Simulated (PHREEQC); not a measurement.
PHREEQC input (ion-association model, wateq4f.dat):

```
SOLUTION_SPECIES
  PO4-3 + 3H+ = H3PO4  # constants of phreeqc.dat
    -log_k 21.721
    -delta_h -10.1 kJ
SOLUTION 1
  temp 25
  units mmol/kgw
  pH 7 charge
  P 5.91
  K 6.22
  C(4) 1 CO2(g) -3.4
END
```

Output (species under 1e-12 mol/kgw left out):

```
Initial solution 1.

-----------------------------Solution composition------------------------------

	Elements           Molality       Moles

	C(4)              1.801e-05   1.801e-05  Equilibrium with CO2(g)
	K                 6.220e-03   6.220e-03
	P                 5.910e-03   5.910e-03

----------------------------Description of solution----------------------------

                                       pH  =   5.834      Charge balance
                                       pe  =   4.000
                        Activity of water  =   1.000
                 Ionic strength (mol/kgw)  =   6.525e-03
                       Mass of water (kg)  =   1.000e+00
                 Total alkalinity (eq/kg)  =   3.100e-04
                       Total CO2 (mol/kg)  =   1.801e-05
                       Temperature (°C)  =  25.00
                  Electrical balance (eq)  =  -2.653e-11
 Percent error, 100*(Cat-|An|)/(Cat+|An|)  =  -0.00
                               Iterations  =   8
                                  Total H  = 1.110240e+02
                                  Total O  = 5.552990e+01

----------------------------Distribution of species----------------------------

                                               Log       Log       Log    mole V
   Species          Molality    Activity  Molality  Activity     Gamma  cm³/mol

   H+              1.581e-06   1.464e-06    -5.801    -5.834    -0.033      0.00
   OH-             7.456e-09   6.836e-09    -8.128    -8.165    -0.038     (0)
   H2O             5.551e+01   9.998e-01     1.744    -0.000     0.000     18.07
C(4)          1.801e-05
   CO2             1.353e-05   1.355e-05    -4.869    -4.868     0.001     (0)
   HCO3-           4.473e-06   4.116e-06    -5.349    -5.385    -0.036     (0)
   CO3-2           1.837e-10   1.319e-10    -9.736    -9.880    -0.144     (0)
K             6.220e-03
   K+              6.217e-03   5.702e-03    -2.206    -2.244    -0.038     (0)
   KHPO4-          2.640e-06   2.430e-06    -5.578    -5.614    -0.036     (0)
P             5.910e-03
   H2PO4-          5.601e-03   5.155e-03    -2.252    -2.288    -0.036     (0)
   HPO4-2          3.056e-04   2.186e-04    -3.515    -3.660    -0.145     (0)
   KHPO4-          2.640e-06   2.430e-06    -5.578    -5.614    -0.036     (0)
   H3PO4           1.110e-06   1.111e-06    -5.955    -5.954     0.001     (0)
   PO4-3           1.430e-10   6.730e-11    -9.845   -10.172    -0.327     (0)

------------------------------Saturation indices-------------------------------

  Phase               SI** log IAP   log K(298 K,   1 atm)

  CO2(g)           -3.40     -4.87   -1.47  CO2
  H2(g)           -19.67    -22.82   -3.15  H2
  H2O(g)           -1.51     -0.00    1.51  H2O
  O2(g)           -43.85    -46.74   -2.89  O2

**For a gas, SI = log10(fugacity). Fugacity = pressure * phi / 1 atm.
  For ideal gases, phi = 1.
```

No solid was allowed to form. H3PO4, which wateq4f.dat lacks, is added to it with the constant of phreeqc.dat. Rows of some solids may be left out of the saturation table. The pe isn't typed and stays at its default of 4, so the indices of metals, sulfur and redox gases mean little.
